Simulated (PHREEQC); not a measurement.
A made-up water analysis in mmol/kgw, 20 °C, pH 3.67, pe 9.2: Na 27.9; K 0.00212; Ca 1.77; Mg 8.36; Cl 9.8; S(6) 24.8; Si 0.606; Fe(3) 5.42; Li 0.357; Ba 0.02.

Valence states are taken as typed.

Equilibrium calculation in PHREEQC: ion-association model, wateq4f.dat.

**Question.** The ionic strength comes out as 0.0771 mol/kgw. What activity coefficients do Mg+2, Ca+2, H+, Cl-, LiSO4- get?

**Answer.** Mg+2 0.44, Ca+2 0.42, H+ 0.84, Cl- 0.79, LiSO4- 0.80.

No solid was allowed to form. Examples of supersaturated solids here: Barite, Jarosite-Na. Others may be too.
